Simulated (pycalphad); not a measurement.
An equivalent pycalphad script:

```python
from pycalphad import Database, equilibrium, calculate, variables as v
import numpy as np
db = Database('COST507.tdb')
comps = ['SI', 'TI', 'VA']
phases = ['BCC_A2', 'DIAMOND_A4', 'HCP_A3', 'LIQUID', 'SI2TI', 'SI3TI5', 'SI4TI5', 'SITI', 'SITI3']
eq = equilibrium(db, comps, phases, {v.X('TI'): 0.0013, v.T: np.arange(2600, 499, -75), v.P: 101325, v.N: 1}, output=['HM', 'SM'])
```

Computed with pycalphad from the COST 507 light-alloy database (1999), at 1 atm. The database dates from 1999; later assessments differ in places, in temperatures and in the compounds included. Amounts are mole fractions of atoms. Kinetics are ignored, which matters at the lower temperatures.

Results at three of the temperatures:

```
T = 2525.00 K, P = 101325 Pa, N = 1 mol of atoms
G = -150238 J/mol, H = 108833 J/mol, S = 102.60 J/(mol K)  (SER reference)
chemical potentials (J/mol): Si -149867, Ti -434913
phase             fraction      x(Si)      x(Ti)
LIQUID              1.0000     0.9987     0.0013
```

```
T = 2150.00 K, P = 101325 Pa, N = 1 mol of atoms
G = -112561 J/mol, H = 98626 J/mol, S = 98.23 J/(mol K)  (SER reference)
chemical potentials (J/mol): Si -112214, Ti -379181
phase             fraction      x(Si)      x(Ti)
LIQUID              1.0000     0.9987     0.0013
```

```
T = 1625.00 K, P = 101325 Pa, N = 1 mol of atoms
G = -64670 J/mol, H = 34369 J/mol, S = 60.95 J/(mol K)  (SER reference)
chemical potentials (J/mol): Si -64412, Ti -262288
phase             fraction      x(Si)      x(Ti)
DIAMOND_A4          0.9923     1.0000   3.34e-11
LIQUID              0.0077     0.8309     0.1691
```

Changes of the phase set, refined by bisection:

```csv
T (K),phases above,phases below
1686.4,LIQUID,DIAMOND_A4 + LIQUID
1604.3,DIAMOND_A4 + LIQUID,DIAMOND_A4 + SI2TI
```

Database names, with the compositions (at.%) that they take in these runs: SI2TI: Si 67 Ti 33. DIAMOND_A4 is diamond (Si).
